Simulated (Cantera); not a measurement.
Predominance diagram of Cr at 1127 °C against the partial pressures of O2 and N2 (log10, bar). Standard-state values (1 bar) from the NASA 1993 polynomials, evaluated with Cantera. Candidates: Cr(s), CrN(s), Cr2N(s), Cr2O3(s). Only these pure phases compete in this equilibrium. 

**Question.** Which phase is stable at these pairs, and which metal-bearing vapour leads over it? (-9.4, -13.9); (-20.7, -3.2); (-15.1, -1.1); (-7.5, -16); (-26.4, -3.2); (-18.8, -9.6); (-5.6, 1)

**Answer.** 
| log p(O2) | log p(N2) | phase | chief vapour | log p (bar) |
|---|---|---|---|---|
| -9.4 | -13.9 | Cr2O3(s) | CrO2 | -12.1 |
| -20.7 | -3.2 | Cr(s) | Cr | -7.2 |
| -15.1 | -1.1 | Cr2O3(s) | Cr | -10.2 |
| -7.5 | -16 | Cr2O3(s) | CrO2 | -11.6 |
| -26.4 | -3.2 | Cr(s) | Cr | -7.2 |
| -18.8 | -9.6 | Cr2O3(s) | Cr | -7.4 |
| -5.6 | 1 | Cr2O3(s) | CrO2 | -11.2 |
